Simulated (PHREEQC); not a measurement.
H2SO4 is added in steps, without added water, to 1 kg of water holding 0.094 mol HF, 0.0041 mol H2SiF6 and 0.084 mol H3BO3, at 25 °C. Oxygen is held at 0.21 atm. No CO2 enters from the air. The run lets Quartz precipitate or redissolve, and no other solid.

Base run: PHREEQC, ion-association model, wateq4f.dat. Each further column changes one thing. The table gives pH.

```tsv
H2SO4 added (mol)	base	HF replaced by NH4BF4 at the same molality	HF left out	no solid may form
0	1.58	2.08	2.22	1.57
0.000945	1.57	2.02	2.13	1.55
0.001755	1.55	1.98	2.07	1.54
0.0027	1.54	1.94	2.02	1.53
0.003645	1.52	1.90	1.96	1.51
0.004455	1.51	1.86	1.93	1.50
0.0054	1.50	1.83	1.89	1.49
```

SiF6-2 is the database's only silicon fluoride. Real BF4- forms and hydrolyses slowly; the run takes it at equilibrium. In at least one series the solution becomes supersaturated in solids that the run did not let form, among them Quartz.
